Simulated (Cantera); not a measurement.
Input: 1 mol Si2H6, a varied amount of NO, 0.21 mol H2, equilibrated at 1.33 mbar.

Equilibrium computed with Cantera from the NASA thermochemical tables; the gas is ideal and each condensed phase is pure. Candidate condensed phases: H2O, Si, SiO2, Si2N2O, Si3N4; 35 gas species. The feed counts by its element totals alone. Mutual solubility and eutectic melting of coexisting phases are not modelled. The tables hold silica as quartz up to 1696 K and as liquid above; real silica turns to tridymite and cristobalite and melts near 1996 K. The numbers say what is thermodynamically allowed, not how fast it happens.

Stable condensed phases, one row left out:

```
T in K \ n(NO) in mol
         1.2 1.4 1.8 2.2 2.7 3.3   4   5 6.1
   1948    A   A   A   B   C   C   C   C   C
   1898    A   A   A   C   C   C   C   C   C
   1848    A   A   A   C   C   C   C   C   C
   1798    A   A   A   C   C   C   C   C   C
   1748    A   A   A   C   C   C   C   C   C
   1698    A   A   A   C   C   C   C   C   C
   1648    D   D   E   C   C   C   C   C   C
   1598    D   E   E   C   C   C   C   C   C
   1548    D   F   F   F   F   F   C   C   C
   1498    D   F   F   F   F   F   C   C   C
   1448    G   F   F   F   F   F   C   C   C
   1348    G   G   F   F   F   F   C   C   C
```

A: Si; B: gas only; C: SiO2; D: Si + Si2N2O; E: Si2N2O; F: SiO2 + Si2N2O; G: Si + SiO2 + Si2N2O.

Question: Give the row for 1398 K.

Answer: 1.2: Si + SiO2 + Si2N2O; 1.4: Si + SiO2 + Si2N2O; 1.8: SiO2 + Si2N2O; 2.2: SiO2 + Si2N2O; 2.7: SiO2 + Si2N2O; 3.3: SiO2 + Si2N2O; 4: SiO2; 5: SiO2; 6.1: SiO2.
